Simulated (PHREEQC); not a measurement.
Predominance of Fe at 25 °C: total Fe 2e-06 mol/kgw, in an inert sodium salt; pH is set by adding NaOH or an inert acid, and the ionic strength runs from 0.010 to 0.43 mol/kgw over the map. No CO2 enters from the air. The second axis is log10 of total P in mol/kgw; Fe is present as Fe(3), under 0.21 atm of O2. Solids allowed: Hematite, Strengite. Others were left out.  Each point names the form that holds most of the Fe.

Model: ion-association model, wateq4f.dat, run in PHREEQC.

```
log total P | pH from 2 to 12 in steps of 0.62
  -1.2 | b  c  c  a  a  a  a  a  a  a  a  a  a  a  a  a  a
  -1.7 | b  c  a  a  a  a  a  a  a  a  a  a  a  a  a  a  a
  -2.2 | b  a  a  a  a  a  a  a  a  a  a  a  a  a  a  a  a
  -2.7 | b  a  a  a  a  a  a  a  a  a  a  a  a  a  a  a  a
  -3.2 | b  a  a  a  a  a  a  a  a  a  a  a  a  a  a  a  a
  -3.7 | a  a  a  a  a  a  a  a  a  a  a  a  a  a  a  a  a
  -4.2 | a  a  a  a  a  a  a  a  a  a  a  a  a  a  a  a  a
  -4.7 | a  a  a  a  a  a  a  a  a  a  a  a  a  a  a  a  a
  -5.2 | a  a  a  a  a  a  a  a  a  a  a  a  a  a  a  a  a
  -5.7 | a  a  a  a  a  a  a  a  a  a  a  a  a  a  a  a  a
  -6.2 | a  a  a  a  a  a  a  a  a  a  a  a  a  a  a  a  a
  -6.7 | a  a  a  a  a  a  a  a  a  a  a  a  a  a  a  a  a
  -7.2 | a  a  a  a  a  a  a  a  a  a  a  a  a  a  a  a  a
```

Key: a = Hematite (solid), b = FeH2PO4+2, c = Strengite (solid).

Phases and species missing from the database can't appear, and slow reactions may keep a real system off this map. H3PO4, which wateq4f.dat lacks, is added to it with the constant of phreeqc.dat.
